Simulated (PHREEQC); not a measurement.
Predominance of As at 25 °C: total As 2e-05 mol/kgw, in an inert sodium salt; pH is set by adding NaOH or an inert acid, and the ionic strength runs from 0.10 to 0.24 mol/kgw over the map. No CO2 enters from the air. The second axis is pe, inside the stability field of water, with full redox equilibrium. The run lets Arsenolite, As_native precipitate or redissolve, and no other solid.  Each point names the form that holds most of the As.

Computed with PHREEQC (ion-association model, wateq4f.dat).

Problem. Which form predominates at each of these points? (1) pH 9, pe 5 (Eh 0.30 V); (2) pH 1, pe 3.5 (Eh 0.21 V); (3) pH 1, pe 12.5 (Eh 0.74 V); (4) pH 13, pe -4 (Eh -0.24 V); (5) pH 5, pe 12.5 (Eh 0.74 V); (6) pH 5, pe 9.5 (Eh 0.56 V).

Solution. (1) HAsO4-2; (2) H3AsO3 (aq); (3) H3AsO4 (aq); (4) AsO4-3; (5) H2AsO4-; (6) H2AsO4-.

Phases and species missing from the database can't appear, and slow reactions may keep a real system off this map.
